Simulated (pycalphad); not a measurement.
CALPHAD calculation (pycalphad, COST 507 light-alloy database (1999)), 1 atm. These are 1990s assessments: newer ones move some temperatures and phases. Diffusion is slow at the low end, where real alloys seldom reach equilibrium.

Molar enthalpy of Hf-3.378B (wt.%) in equilibrium (SER reference):

```
T (K)  H (kJ/mol)        phases
-----  ----------  ------------
3900       124.59        LIQUID
3750       118.68        LIQUID
3600       112.77        LIQUID
3450       106.87        LIQUID
3300       100.96        LIQUID
3150        95.05        LIQUID
3075        92.10        LIQUID
3000        89.14        LIQUID
2850        74.25  LIQUID + B2M
2700        59.74  LIQUID + B2M
2550        47.27  LIQUID + B2M
2400        36.19  LIQUID + B2M
2250        18.26   BM + LIQUID
2100        -2.99   BM + BCC_A2
2025        -7.12   BM + HCP_A3
1950        -9.84   BM + HCP_A3
1800       -15.15   BM + HCP_A3
1650       -20.29   BM + HCP_A3
1500       -25.28   BM + HCP_A3
1350       -30.10   BM + HCP_A3
1200       -34.76   BM + HCP_A3
1050       -39.23   BM + HCP_A3
900        -43.53   BM + HCP_A3
750        -47.63   BM + HCP_A3
600        -51.52   BM + HCP_A3
```

Cooling from 3000 K to 2100 K, across the freezing range, releases 92.1 kJ/mol, or 787 J/g. The slope is 39 J/(mol K) in the liquid and 55 J/(mol K) just below the solidus, where it includes any heat of precipitation. Liquidus 2969 K, solidus 2154 K. Changes were sought between steps of 75 K, so a narrower field can be missed.

Database names, with the compositions (at.%) that they take in these runs: B2M: B 67 Hf 33; BM: Hf 50 B 50. BCC_A2 is bcc; HCP_A3 is hcp.
